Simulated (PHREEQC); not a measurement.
Alkaline etch or developer

Make-up at 25 °C: 5.1 mmol/kgw NaOH and 0.0549 mmol/kgw Na2SiO3. Closed to the air; pH follows from the charge balance.

Equilibrium calculation in PHREEQC: ion-association model, phreeqc.dat.

Task: Give the saturation index SI = log(IAP/K) of Quartz (SiO2), Chalcedony (SiO2), SiO2(a) (SiO2), before anything precipitates. Which could form?

Result: Quartz -2.18; Chalcedony -2.61; SiO2(a) -3.45. All of them are undersaturated. (pH 11.67.)
